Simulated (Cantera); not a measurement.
Predominance diagram of Fe at 1700 K against the partial pressures of O2 and S2 (log10, bar). Source: NASA polynomial tables (part measured, part estimated), evaluated in Cantera. Candidates: Fe(δ), FeO(l), FeS(l), Fe2O3(s), Fe3O4(s). Only these pure phases compete in this equilibrium. FeO, FeS: taken at fixed stoichiometry.

```
log p(S2) \ log p(O2)
        columns: -21, -19.8, -18.7, -17.5, -16.3, -15.2, -14, -12.8, -11.7, -10.5, -9.3, -8.2, -7, -5.8, -4.7, -3.5, -2.3, -1.2, 0
      0  A A A A A A A A A A A A A B B B B B B
   -0.8  A A A A A A A A A A A A C B B B B B B
   -1.5  A A A A A A A A A A A A C C B B B B B
   -2.3  A A A A A A A A A A A C C C B B B B B
   -3.1  A A A A A A A A A A C C C C B B B B B
   -3.8  D D D D D D D D D D C C C C E B B B B
   -4.6  D D D D D D D D D D C C C C E B B B B
   -5.4  D D D D D D D D D D C C C C E B B B B
   -6.2  D D D D D D D D D D C C C C E E B B B
   -6.9  D D D D D D D D D D C C C C E E B B B
   -7.7  D D D D D D D D D D C C C C E E B B B
   -8.5  D D D D D D D D D D C C C C E E E B B
   -9.2  D D D D D D D D D D C C C C E E E B B
    -10  D D D D D D D D D D C C C C E E E B B
```

A: FeS(l); B: out of reach (another gas would pass 10 bar, or a non-metal would condense); C: FeO(l); D: Fe(δ); E: Fe3O4(s).
